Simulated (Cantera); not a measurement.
Mixture: C2H4 : O2 : N2 = 1 : 2 : 7.52 (molar parts), equivalence ratio 1.5, at 7.20 atm, adiabatic and at constant pressure. Ignition delay is the time to a rise of 400 K.

Computed with Cantera and GRI-Mech 3.0 (53 species, 325 reactions). GRI-Mech 3.0 was tuned for natural gas; its chemistry of ethylene as a main component is partial and can be far from experiment.

Task: At T0 = 1550 K, what is the delay, and which 8 reactions control it most (d ln τ / d ln k, from doubling and halving each rate constant)?

Result: The delay is 4.46 µs.
```tsv
reaction	d ln τ / d ln k	faster rate
C2H3 + O2 <=> CH2CHO + O	-0.68	shortens it
C2H4 + O <=> CH2CHO + H	-0.48	shortens it
H + O2 <=> O + OH	-0.43	shortens it
C2H3 + O2 <=> CH2O + HCO	0.42	lengthens it
C2H4 + O <=> CH3 + HCO	0.42	lengthens it
HCO + M <=> CO + H + M	-0.20	shortens it
HCO + O2 <=> CO + HO2	0.18	lengthens it
CH2CO + H (+M) <=> CH2CHO (+M)	-0.15	shortens it
```
